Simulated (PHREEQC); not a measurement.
PHREEQC input (ion-association model, phreeqc.dat):

```
SOLUTION 1
  temp 25
  units mol/kgw
  pH 7 charge
  Cl 0.0054
  Cu(2) 0.0027
  S(6) 0.0019
  B 0.19
END
```

Output (species under 1e-10 mol/kgw left out):

```
Initial solution 1.

-----------------------------Solution composition------------------------------

	Elements           Molality       Moles

	B                 1.900e-01   1.900e-01
	Cl                5.400e-03   5.400e-03
	Cu(2)             2.700e-03   2.700e-03
	S(6)              1.900e-03   1.900e-03

----------------------------Description of solution----------------------------

                                       pH  =   2.498      Charge balance
                                       pe  =   4.000
    Specific Conductance (µS/cm,  25°C)  = 1937
                        Density (g/cm³)  =   1.00179
                               Volume (L)  =   1.01049
                        Activity of water  =   0.997
                 Ionic strength (mol/kgw)  =   1.206e-02
                       Mass of water (kg)  =   1.000e+00
                 Total alkalinity (eq/kg)  =  -3.800e-03
                       Temperature (°C)  =  25.00
                  Electrical balance (eq)  =   2.843e-11
 Percent error, 100*(Cat-|An|)/(Cat+|An|)  =   0.00
                               Iterations  =  11
                                  Total H  = 1.115862e+02
                                  Total O  = 5.608382e+01

----------------------------Distribution of species----------------------------

                                               Log       Log       Log    mole V
   Species          Molality    Activity  Molality  Activity     Gamma  cm³/mol

   H+              3.504e-03   3.179e-03    -2.455    -2.498    -0.042      0.00
   H2O             5.551e+01   9.965e-01     1.744    -0.002     0.000     18.07
B             1.900e-01
   H3BO3           1.900e-01   1.905e-01    -0.721    -0.720     0.001     39.23
   H2BO3-          3.858e-08   3.449e-08    -7.414    -7.462    -0.049     (0)
Cl            5.400e-03
   Cl-             5.377e-03   4.800e-03    -2.269    -2.319    -0.049     18.15
   CuCl+           2.273e-05   2.031e-05    -4.643    -4.692    -0.049      0.71
   CuCl2           5.221e-08   5.235e-08    -7.282    -7.281     0.001     31.02
Cu(2)         2.700e-03
   Cu+2            2.403e-03   1.572e-03    -2.619    -2.803    -0.184    -26.38
   CuSO4           2.745e-04   2.753e-04    -3.561    -3.560     0.001     13.09
   CuCl+           2.273e-05   2.031e-05    -4.643    -4.692    -0.049      0.71
   CuCl2           5.221e-08   5.235e-08    -7.282    -7.281     0.001     31.02
   CuOH+           5.517e-09   4.929e-09    -8.258    -8.307    -0.049     (0)
S(6)          1.900e-03
   SO4-2           1.329e-03   8.575e-04    -2.876    -3.067    -0.190     14.81
   HSO4-           2.964e-04   2.650e-04    -3.528    -3.577    -0.049     40.35
   CuSO4           2.745e-04   2.753e-04    -3.561    -3.560     0.001     13.09

------------------------------Saturation indices-------------------------------

  Phase               SI** log IAP   log K(298 K,   1 atm)

  H2(g)           -13.04    -16.15   -3.10  H2
  H2O(g)           -1.50     -0.00    1.50  H2O
  O2(g)           -57.20    -60.09   -2.89  O2

**For a gas, SI = log10(fugacity). Fugacity = pressure * phi / 1 atm.
  For ideal gases, phi = 1.
```

No solid was allowed to form. Species that the database lacks are ignored. Rows of some solids may be left out of the saturation table. The pe isn't typed and stays at its default of 4, so the indices of metals, sulfur and redox gases mean little.
